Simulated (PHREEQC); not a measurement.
PHREEQC input (ion-association model, phreeqc.dat):

```
SOLUTION 1
  temp 25
  units mol/kgw
  pH 7 charge
  S(6) 0.063
  Mg 0.063
  Si 4e-06
END
```

Output (species under 1e-12 mol/kgw left out):

```
Initial solution 1.

-----------------------------Solution composition------------------------------

	Elements           Molality       Moles

	Mg                6.300e-02   6.300e-02
	S(6)              6.300e-02   6.300e-02
	Si                4.000e-06   4.000e-06

----------------------------Description of solution----------------------------

                                       pH  =   6.784      Charge balance
                                       pe  =   4.000
    Specific Conductance (µS/cm,  25°C)  = 5747
                        Density (g/cm³)  =   1.00460
                               Volume (L)  =   1.00297
                        Activity of water  =   0.998
                 Ionic strength (mol/kgw)  =   1.288e-01
                       Mass of water (kg)  =   1.000e+00
                 Total alkalinity (eq/kg)  =   2.877e-15
                       Temperature (°C)  =  25.00
                  Electrical balance (eq)  =   5.705e-10
 Percent error, 100*(Cat-|An|)/(Cat+|An|)  =   0.00
                               Iterations  =   7
                                  Total H  = 1.110125e+02
                                  Total O  = 5.575823e+01

----------------------------Distribution of species----------------------------

                                               Log       Log       Log    mole V
   Species          Molality    Activity  Molality  Activity     Gamma  cm³/mol

   H+              2.018e-07   1.645e-07    -6.695    -6.784    -0.089      0.00
   OH-             8.279e-08   6.143e-08    -7.082    -7.212    -0.130     -3.66
   H2O             5.551e+01   9.984e-01     1.744    -0.001     0.000     18.07
Mg            6.300e-02
   Mg+2            3.220e-02   1.229e-02    -1.492    -1.911    -0.418    -21.06
   MgSO4           3.080e-02   3.173e-02    -1.511    -1.499     0.013      5.84
   MgOH+           3.437e-07   2.707e-07    -6.464    -6.567    -0.104     (0)
S(6)          6.300e-02
   SO4-2           3.220e-02   1.102e-02    -1.492    -1.958    -0.466     15.75
   MgSO4           3.080e-02   3.173e-02    -1.511    -1.499     0.013      5.84
   HSO4-           2.296e-07   1.762e-07    -6.639    -6.754    -0.115     40.57
Si            4.000e-06
   H4SiO4          3.995e-06   4.115e-06    -5.398    -5.386     0.013     52.08
   H3SiO4-         4.912e-09   3.689e-09    -8.309    -8.433    -0.124     28.28

------------------------------Saturation indices-------------------------------

  Phase               SI** log IAP   log K(298 K,   1 atm)

  Chalcedony       -1.83     -5.38   -3.55  SiO2
  Chrysotile       -8.00     24.20   32.20  Mg3Si2O5(OH)4
  H2(g)           -21.62    -24.72   -3.10  H2
  H2O(g)           -1.50     -0.00    1.50  H2O
  O2(g)           -40.05    -42.95   -2.89  O2
  Quartz           -1.40     -5.38   -3.98  SiO2
  Sepiolite        -8.60      7.16   15.76  Mg2Si3O7.5OH:3H2O
  Sepiolite(d)    -11.50      7.16   18.66  Mg2Si3O7.5OH:3H2O
  SiO2(a)          -2.67     -5.38   -2.71  SiO2
  Talc             -7.97     13.43   21.40  Mg3Si4O10(OH)2

**For a gas, SI = log10(fugacity). Fugacity = pressure * phi / 1 atm.
  For ideal gases, phi = 1.
```

This is a speciation only: nothing precipitates in the calculation. Rows of some solids may be left out of the saturation table. The pe isn't typed and stays at its default of 4, so the indices of metals, sulfur and redox gases mean little.
